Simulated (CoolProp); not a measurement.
The fluid at 293.15 K and 0.0131 MPa is compressed adiabatically to 0.0647 MPa with isentropic efficiency 0.7. The same conditions are run with several fluids, on thermodynamics alone (safety and materials aside).

The numbers come from the reference Helmholtz-energy equation of state of each fluid (n-perfluorohexane: Gao 2022; R114: Platzer 1990; ammonia: Gao 2020; R1234yf: Lemmon 2022) in CoolProp. The equations of Platzer and Polt are older, rougher fits.

| fluid | work (kJ/kg) | final temperature (K) | final phase | final density (kg/m³) |
|---|---|---|---|---|
| n-perfluorohexane | … | … | … | … |
| R114 | 34.2 | 341.8 | gas | 3.94 |
| ammonia | 393 | 469.0 | gas | 0.283 |
| R1234yf | 51.8 | 349.1 | gas | 2.56 |

Question: Fill in the missing entries.

Answer: 
- n-perfluorohexane, work (kJ/kg): 16.3
- n-perfluorohexane, final temperature (K): 317.7
- n-perfluorohexane, final phase: two-phase, vapour fraction 0.965
- n-perfluorohexane, final density (kg/m³): 8.98
